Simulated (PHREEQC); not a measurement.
PHREEQC input (ion-association model, phreeqc.dat):

```
SOLUTION 1
  temp 45
  units mmol/kgw
  pH 7 charge
  S(6) 38.3
  Zn 1.3
  Cl 0.07
  K 0.07
  Mn(2) 37
END
```

Output:

```
Initial solution 1.

-----------------------------Solution composition------------------------------

	Elements           Molality       Moles

	Cl                7.000e-05   7.000e-05
	K                 7.000e-05   7.000e-05
	Mn(2)             3.700e-02   3.700e-02
	S(6)              3.830e-02   3.830e-02
	Zn                1.300e-03   1.300e-03

----------------------------Description of solution----------------------------

                                       pH  =   6.000      Charge balance
                                       pe  =   4.000
    Specific Conductance (µS/cm,  45°C)  = 5841
                        Density (g/cm³)  =   0.99571
                               Volume (L)  =   1.01013
                        Activity of water  =   0.999
                 Ionic strength (mol/kgw)  =   8.431e-02
                       Mass of water (kg)  =   1.000e+00
                 Total alkalinity (eq/kg)  =   9.856e-18
                       Temperature (°C)  =  45.00
                  Electrical balance (eq)  =   1.980e-16
 Percent error, 100*(Cat-|An|)/(Cat+|An|)  =   0.00
                               Iterations  =   8
                                  Total H  = 1.110124e+02
                                  Total O  = 5.565942e+01

----------------------------Distribution of species----------------------------

                                               Log       Log       Log    mole V
   Species          Molality    Activity  Molality  Activity     Gamma  cm³/mol

   H+              1.209e-06   1.000e-06    -5.918    -6.000    -0.082      0.00
   OH-             5.249e-08   4.028e-08    -7.280    -7.395    -0.115     -3.39
   H2O             5.551e+01   9.990e-01     1.744    -0.000     0.000     18.19
Cl            7.000e-05
   Cl-             6.765e-05   5.222e-05    -4.170    -4.282    -0.112     18.56
   MnCl+           2.246e-06   1.769e-06    -5.649    -5.752    -0.104      0.35
   ZnCl+           1.066e-07   8.259e-08    -6.972    -7.083    -0.111      1.17
   ZnOHCl          4.355e-10   4.440e-10    -9.361    -9.353     0.008     (0)
   MnCl2           3.955e-11   4.033e-11   -10.403   -10.394     0.008     66.83
   ZnCl2           4.776e-12   4.870e-12   -11.321   -11.313     0.008     71.65
   MnCl3-          7.364e-16   5.800e-16   -15.133   -15.237    -0.104     42.99
   ZnCl3-          4.122e-16   3.193e-16   -15.385   -15.496    -0.111     17.93
   ZnCl4-2         2.520e-20   9.694e-21   -19.599   -20.014    -0.415    148.38
H(0)          1.153e-23
   H2              5.766e-24   5.879e-24   -23.239   -23.231     0.008     28.59
K             7.000e-05
   K+              6.507e-05   5.009e-05    -4.187    -4.300    -0.114      9.73
   KSO4-           4.932e-06   3.908e-06    -5.307    -5.408    -0.101     34.63
Mn(2)         3.700e-02
   Mn+2            2.039e-02   8.316e-03    -1.691    -2.080    -0.390    -18.23
   MnSO4           1.661e-02   1.693e-02    -1.780    -1.771     0.008     15.67
   MnCl+           2.246e-06   1.769e-06    -5.649    -5.752    -0.104      0.35
   MnOH+           1.249e-06   9.836e-07    -5.903    -6.007    -0.104     (0)
   MnCl2           3.955e-11   4.033e-11   -10.403   -10.394     0.008     66.83
   MnCl3-          7.364e-16   5.800e-16   -15.133   -15.237    -0.104     42.99
   Mn(OH)3-        1.667e-19   1.313e-19   -18.778   -18.882    -0.104     (0)
O(0)          2.642e-40
   O2              1.321e-40   1.347e-40   -39.879   -39.871     0.008     31.67
S(6)          3.830e-02
   SO4-2           2.097e-02   8.007e-03    -1.678    -2.097    -0.418     17.14
   MnSO4           1.661e-02   1.693e-02    -1.780    -1.771     0.008     15.67
   ZnSO4           5.469e-04   5.576e-04    -3.262    -3.254     0.008     19.23
   Zn(SO4)2-2      8.317e-05   3.141e-05    -4.080    -4.503    -0.423      1.35
   KSO4-           4.932e-06   3.908e-06    -5.307    -5.408    -0.101     34.63
   HSO4-           1.587e-06   1.245e-06    -5.799    -5.905    -0.106     41.44
Zn            1.300e-03
   Zn+2            6.684e-04   2.571e-04    -3.175    -3.590    -0.415    -25.82
   ZnSO4           5.469e-04   5.576e-04    -3.262    -3.254     0.008     19.23
   Zn(SO4)2-2      8.317e-05   3.141e-05    -4.080    -4.503    -0.423      1.35
   ZnOH+           1.488e-06   1.167e-06    -5.827    -5.933    -0.106     (0)
   ZnCl+           1.066e-07   8.259e-08    -6.972    -7.083    -0.111      1.17
   Zn(OH)2         3.166e-09   3.228e-09    -8.499    -8.491     0.008     (0)
   ZnOHCl          4.355e-10   4.440e-10    -9.361    -9.353     0.008     (0)
   ZnCl2           4.776e-12   4.870e-12   -11.321   -11.313     0.008     71.65
   Zn(OH)3-        1.300e-14   1.019e-14   -13.886   -13.992    -0.106     (0)
   ZnCl3-          4.122e-16   3.193e-16   -15.385   -15.496    -0.111     17.93
   ZnCl4-2         2.520e-20   9.694e-21   -19.599   -20.014    -0.415    148.38
   Zn(OH)4-2       4.271e-21   1.613e-21   -20.369   -20.792    -0.423     (0)

------------------------------Saturation indices-------------------------------

  Phase               SI** log IAP   log K(318 K,   1 atm)

  H2(g)           -20.10    -23.23   -3.13  H2
  H2O(g)           -1.03     -0.00    1.03  H2O
  Hausmannite      -6.64     49.76   56.39  Mn3O4
  Manganite        -5.42     19.92   25.34  MnOOH
  O2(g)           -36.86    -39.87   -3.01  O2
  Pyrochroite      -5.28      9.92   15.20  Mn(OH)2
  Pyrolusite       -8.46     29.92   38.38  MnO2:H2O
  Sylvite          -9.58     -8.58    0.99  KCl
  Zn(OH)2(e)       -3.09      8.41   11.50  Zn(OH)2

**For a gas, SI = log10(fugacity). Fugacity = pressure * phi / 1 atm.
  For ideal gases, phi = 1.
```

No solid was allowed to form. Away from 25 °C the constants follow the database's enthalpies or fits; those with neither stay at their 25 °C values. Rows of some solids may be left out of the saturation table. The pe isn't typed and stays at its default of 4, so the indices of metals, sulfur and redox gases mean little. Solids whose constants lack an enthalpy keep their 25 °C log K in the table.
